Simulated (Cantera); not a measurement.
An isothermal, constant-pressure homogeneous reactor starts with CH4 : CO2 : H2 = 1 : 0.69 : 0.12 (molar parts), at 1923 K and 1.70 bar. Integrator tolerance rtol = 1e-08.

Model: GRI-Mech 3.0 (53 species, 325 reactions), integrated in Cantera.

**Question.** What does this change do: temperature 1923 to 1350 K?

**Answer.** 
| quantity | before | after |
|---|---|---|
| x(CH4) at 10.0 s | 0.00357 (gas-phase equilibrium 0.00357) | 0.292 (gas-phase equilibrium 0.0922) |
| x(CO2) at 10.0 s | 7.59e-7 (gas-phase equilibrium 7.63e-7) | 0.196 (gas-phase equilibrium 2.15e-5) |
| x(H2) at 10.0 s | 0.557 (gas-phase equilibrium 0.557) | 0.169 (gas-phase equilibrium 0.474) |
| x(CH2O) at 10.0 s | 1.54e-7 (gas-phase equilibrium 1.54e-7) | 2.64e-7 (gas-phase equilibrium 1.60e-7) |
| x(CO) at 10.0 s | 0.396 (gas-phase equilibrium 0.396) | 0.129 (gas-phase equilibrium 0.431) |
| x(H2O2) at 10.0 s | <1e-12 (gas-phase equilibrium <1e-12) | <1e-12 (gas-phase equilibrium <1e-12) |
| x(O) at 10.0 s | <1e-12 (gas-phase equilibrium <1e-12) | <1e-12 (gas-phase equilibrium <1e-12) |
